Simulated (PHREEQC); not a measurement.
Part of a PHREEQC output (ion-association model, phreeqc.dat) (species under 1e-09 mol/kgw left out):

```
Initial solution 1.

-----------------------------Solution composition------------------------------

	Elements           Molality       Moles

	Cl                4.950e-03   4.950e-03
	F                 2.002e-01   2.002e-01
	N(-3)             1.000e-01   1.000e-01
	Si                4.000e-05   4.000e-05

----------------------------Description of solution----------------------------

                                       pH  =   3.004      Charge balance
                                       pe  =   4.000
    Specific Conductance (µS/cm,  25°C)  = 10209
                        Density (g/cm³)  =   0.99957
                               Volume (L)  =   1.00632
                        Activity of water  =   0.995
                 Ionic strength (mol/kgw)  =   1.012e-01
                       Mass of water (kg)  =   1.000e+00
                 Total alkalinity (eq/kg)  =  -1.052e-01
                       Temperature (°C)  =  25.00
                  Electrical balance (eq)  =  -2.555e-15
 Percent error, 100*(Cat-|An|)/(Cat+|An|)  =  -0.00
                               Iterations  =  21
                                  Total H  = 1.115175e+02
                                  Total O  = 5.550622e+01

----------------------------Distribution of species----------------------------

                                               Log       Log       Log    mole V
   Species          Molality    Activity  Molality  Activity     Gamma  cm³/mol

   H+              1.201e-03   9.909e-04    -2.920    -3.004    -0.084      0.00
   H2O             5.551e+01   9.952e-01     1.744    -0.002     0.000     18.07
Cl            4.950e-03
   Cl-             4.950e-03   3.790e-03    -2.305    -2.421    -0.116     18.34
F             2.002e-01
   HF              8.106e-02   8.297e-02    -1.091    -1.081     0.010     12.50
   F-              7.340e-02   5.583e-02    -1.134    -1.253    -0.119     -1.05
   HF2-            2.277e-02   1.777e-02    -1.643    -1.750    -0.108     22.33
   SiF6-2          4.000e-05   1.499e-05    -4.398    -4.824    -0.426     43.65
N(-3)         1.000e-01
   NH4+            1.000e-01   7.436e-02    -1.000    -1.129    -0.129     18.17
   NH3             4.178e-08   4.277e-08    -7.379    -7.369     0.010     24.42
Si            4.000e-05
   SiF6-2          4.000e-05   1.499e-05    -4.398    -4.824    -0.426     43.65

------------------------------Saturation indices-------------------------------

  Phase               SI** log IAP   log K(298 K,   1 atm)

  Chalcedony      -11.92    -15.47   -3.55  SiO2
  H2(g)           -14.06    -17.16   -3.10  H2
  H2O(g)           -1.50     -0.00    1.50  H2O
  NH3(g)           -9.17     -7.37    1.80  NH3
  O2(g)           -55.18    -58.07   -2.89  O2
  Quartz          -11.49    -15.47   -3.98  SiO2
  SiO2(a)         -12.76    -15.47   -2.71  SiO2

**For a gas, SI = log10(fugacity). Fugacity = pressure * phi / 1 atm.
  For ideal gases, phi = 1.
```

Question: What share of the F does its main species hold, and what mean charge does dissolved F carry?

Answer: HF holds 40 % of the F; over all its species the charge per F is -0.48.

Precipitation was switched off in this run. Complexes and solids missing from the database can't appear. SiF6-2 is the database's only silicon fluoride. Rows of some solids may be left out of the saturation table. The pe isn't typed and stays at its default of 4, so the indices of metals, sulfur and redox gases mean little. The printed conductance leaves out ions that have no diffusion coefficient in the database.
